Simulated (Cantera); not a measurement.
Input (Python, Cantera) and output of one run.

```python
import numpy as np
import cantera as ct

gas_names = """
    C CN CO CO2 C2 CCN CNC C2N2 C2O C3 C3O2 C4 C4N2 C5 Cu CuO Cu2 N NCO NO NO2 NO3 N2 N2O O O2 O3
""".split()
cond_names = """
    C(gr) Cu(cr) Cu(L) CuO(s) Cu2O(s) Cu2O(L)
""".split()


# ... load() reads the species with a 1 bar reference pressure and builds the phases ...
atoms = {
    'CuO': {'Cu': 1, 'O': 1},
    'CO': {'C': 1, 'O': 1},
    'N2': {'N': 2},
    'C': {'C': 1},
}
top_T = {'C(gr)': 4500, 'CuO(s)': 1390}  # K; cautious upper limits of use, not melting points


# ... equilibrate(T, P, feed) seeds the gas with the atoms and calls Mixture.equilibrate('TP', solver="vcs", rtol=1e-11, max_steps=5000) ...
results = []
feed = {'CuO': 1, 'CO': 3.8, 'N2': 5.9, 'C': 0.43}  # mol
T = 1975  # K
P = 100000  # Pa
mix = equilibrate(T, P, feed)
results.append((T, P, feed, dict(zip(mix.species_names, mix.species_moles))))
print(gas.report(threshold=1e-06))
for i in range(1, mix.n_phases):
    print(f"{mix.phase(i).name:16s} {mix.phase_moles(i):12.5e} mol")
```

Result:

```
       temperature   1975 K
          pressure   1e+05 Pa
           density   0.1768 kg/m^3
  mean mol. weight   29.032 kg/kmol
   phase of matter   gas

                          1 kg             1 kmol
                     ---------------   ---------------
          enthalpy       -1.1821e+05       -3.4317e+06  J
   internal energy       -6.8383e+05       -1.9853e+07  J
           entropy            9100.4         2.642e+05  J/K
    Gibbs function       -1.8091e+07       -5.2523e+08  J
 heat capacity c_p            1287.7             37384  J/K
 heat capacity c_v            1001.3             29070  J/K

                      mass frac. Y      mole frac. X     chem. pot. / RT
                     ---------------   ---------------   ---------------
                CO            0.3474           0.36007           -35.412
               CO2          0.085002          0.056074           -58.472
                Cu         0.0074479         0.0034026           -7.7384
               Cu2        5.6459e-05        1.2897e-05           -15.477
                NO        2.3048e-06        2.2299e-06            -36.78
                N2           0.56009           0.58044           -27.442
     [  +21 minor]        2.5187e-07        1.8234e-07

C(gr)             0.00000e+00 mol
Cu(L)             9.65150e-01 mol
Cu2O(L)           0.00000e+00 mol
```

Method: chemical equilibrium by Gibbs-energy minimisation in Cantera with the NASA 1993 tables (ideal gas, pure condensed phases).
